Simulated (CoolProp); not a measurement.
The fluid at 293.15 K and 1.19 MPa (stagnation) flows isentropically through a choked orifice. The same conditions are run with several fluids, on thermodynamics alone (safety and materials aside).

Values from CoolProp's reference Helmholtz-energy equation of state of each fluid (CH3F (R41): Lemmon 2006; CF4 (R14): Platzer 1990; hydrogen chloride: Thol 2018; CHF3 (R23): Penoncello 2003; oxygen: Schmidt 1985). The equations of Platzer and Polt are older, rougher fits.

### Question
Rank CH3F (R41), CF4 (R14), hydrogen chloride, CHF3 (R23), oxygen by throat to inlet pressure ratio, highest first.

### Answer
CF4 (R14) (0.573), CHF3 (R23) (0.568), CH3F (R41) (0.550), hydrogen chloride (0.531), oxygen (0.528)

```
fluid              mass flux (kg/(m² s))  throat temperature (K)
-----------------  ---------------------  ----------------------
CH3F (R41)                          3120                   255.0
CF4 (R14)                           4680                   269.5
hydrogen chloride                   3270                   245.3
CHF3 (R23)                          4330                   264.2
oxygen                              2970                   244.0
```
